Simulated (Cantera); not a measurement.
What does this Cantera script print?

```python
import numpy as np
import cantera as ct

gas_names = """
    O2 SO2
""".split()
cond_names = """
    Fe(c) FeO(s) FeS(c) Fe2O3(s) Fe3O4(s)
""".split()


# ... load() reads the species with a 1 bar reference pressure and builds the phases ...
species = {s.name: s for s in load("nasa_gas.yaml", gas_names) + load("nasa_condensed.yaml", cond_names)}
T = 1250
g = {n: (s.thermo.h(T) - T * s.thermo.s(T)) / (ct.gas_constant * T * np.log(10)) for n, s in species.items()}
valid = cond_names  # the entries whose range holds T


def stable(la, lb):
    # potentials (over RT ln 10) of the two non-metals from log10 p(O2) and log10 p(SO2) in bar
    mu = {}
    mu["O"] = (g["O2"] + la) / 2
    mu["S"] = (g["SO2"] + lb - 2 * mu["O"]) / 1
    cost = {}
    for n in valid:
        c = species[n].composition
        cost[n] = (g[n] - sum(c.get(e, 0) * m for e, m in mu.items())) / c["Fe"]
    return min(cost, key=cost.get)


results = []
for lb in [0, -1.2, -2.3, -3.5, -4.6, -5.8, -6.9, -8.1, -9.2, -10.4, -11.5, -12.7, -13.8, -15]:
    row = [stable(la, lb) for la in [-12, -11.4, -10.8, -10.2, -9.6, -9, -8.5, -7.9, -7.3, -6.7, -6.1, -5.5, -4.9, -4.3, -3.7, -3.1, -2.5, -2, -1.4, -0.8, -0.2, 0.4, 1]]
    results.append(row)
    print(f"{lb:6.1f}  " + " ".join(f"{valid.index(n):x}" for n in row))
print("key: " + ", ".join(f"{i:x} {n}" for i, n in enumerate(valid)))
```

Output:

```
   0.0  2 2 2 4 4 4 4 4 4 4 4 3 3 3 3 3 3 3 3 3 3 3 3
  -1.2  2 4 4 4 4 4 4 4 4 4 4 3 3 3 3 3 3 3 3 3 3 3 3
  -2.3  1 4 4 4 4 4 4 4 4 4 4 3 3 3 3 3 3 3 3 3 3 3 3
  -3.5  1 4 4 4 4 4 4 4 4 4 4 3 3 3 3 3 3 3 3 3 3 3 3
  -4.6  1 4 4 4 4 4 4 4 4 4 4 3 3 3 3 3 3 3 3 3 3 3 3
  -5.8  1 4 4 4 4 4 4 4 4 4 4 3 3 3 3 3 3 3 3 3 3 3 3
  -6.9  1 4 4 4 4 4 4 4 4 4 4 3 3 3 3 3 3 3 3 3 3 3 3
  -8.1  1 4 4 4 4 4 4 4 4 4 4 3 3 3 3 3 3 3 3 3 3 3 3
  -9.2  1 4 4 4 4 4 4 4 4 4 4 3 3 3 3 3 3 3 3 3 3 3 3
 -10.4  1 4 4 4 4 4 4 4 4 4 4 3 3 3 3 3 3 3 3 3 3 3 3
 -11.5  1 4 4 4 4 4 4 4 4 4 4 3 3 3 3 3 3 3 3 3 3 3 3
 -12.7  1 4 4 4 4 4 4 4 4 4 4 3 3 3 3 3 3 3 3 3 3 3 3
 -13.8  1 4 4 4 4 4 4 4 4 4 4 3 3 3 3 3 3 3 3 3 3 3 3
 -15.0  1 4 4 4 4 4 4 4 4 4 4 3 3 3 3 3 3 3 3 3 3 3 3
key: 0 Fe(c), 1 FeO(s), 2 FeS(c), 3 Fe2O3(s), 4 Fe3O4(s)
```

Standard-state values (1 bar) from the NASA 1993 polynomials, evaluated with Cantera. FeO, FeS: taken at fixed stoichiometry. Part of the grid cannot be reached: there another gas would pass 10 bar, or a non-metal would condense.
